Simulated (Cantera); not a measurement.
A perfectly stirred reactor is fed with C2H6 : O2 : N2 = 0.0074 : 0.0065 : 1 (molar parts), equivalence ratio 4.0, at 488 Torr; it is held at 1550 K, and followed from long to short residence time.

Cantera simulation using GRI-Mech 3.0 (53 species, 325 reactions); the numbers are that mechanism's predictions, not measurements.

What does this change do: 0.0031 parts CH4 added?


```csv
quantity,before,after
x(C2H6) at τ = 0.550 s,1.05e-5,1.31e-5
x(O2) at τ = 0.550 s,0.000136,0.000157
x(HCN) at τ = 0.550 s,8.40e-6,4.25e-6
x(H2) at τ = 0.550 s,0.0101,0.0130
x(H) at τ = 0.550 s,1.86e-5,1.59e-5
x(C2H6) at τ = 35.0 ms,5.78e-5,8.28e-5
x(O2) at τ = 35.0 ms,0.000549,0.000709
x(HCN) at τ = 35.0 ms,1.33e-5,5.23e-6
x(H2) at τ = 35.0 ms,0.0101,0.0126
x(H) at τ = 35.0 ms,5.84e-5,4.25e-5
```
GRI-Mech 3.0 stops at C3 and has no aromatics, soot or wall deposition, so with more carbon than oxygen in the feed, carbon stays in small species such as C2H2 where larger ones or solid carbon would form.

What does this change do: pressure from 488 Torr to 3380 Torr?


```csv
quantity,before,after
x(C2H6) at τ = 0.550 s,1.05e-5,9.74e-6
x(O2) at τ = 0.550 s,0.000136,0.000127
x(HCN) at τ = 0.550 s,8.40e-6,8.95e-7
x(H2) at τ = 0.550 s,0.0101,0.00822
x(H) at τ = 0.550 s,1.86e-5,2.53e-6
x(C2H6) at τ = 35.0 ms,5.78e-5,5.72e-5
x(O2) at τ = 35.0 ms,0.000549,0.000532
x(HCN) at τ = 35.0 ms,1.33e-5,1.16e-6
x(H2) at τ = 35.0 ms,0.0101,0.00839
x(H) at τ = 35.0 ms,5.84e-5,7.55e-6
```
